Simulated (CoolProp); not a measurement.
Acetone at 298.15 K and 0.018 MPa is compressed adiabatically to 0.0391 MPa with isentropic efficiency 0.8. Each further row changes one setting.

Model: reference Helmholtz-energy equation of state, Lemmon 2006, in CoolProp. It is a short technical equation, of lower accuracy than the large ones.

```tsv
case	work (kJ/kg)	final temperature (K)	final density (kg/m³)
as stated	42.5	330.8	(withheld)
efficiency 1	34.0	324.9	(withheld)
efficiency 0.65	52.3	337.5	(withheld)
```

### Question
What belongs in the gaps?

### Answer

- as stated, final density (kg/m³): 0.842
- efficiency 1, final density (kg/m³): 0.858
- efficiency 0.65, final density (kg/m³): 0.823
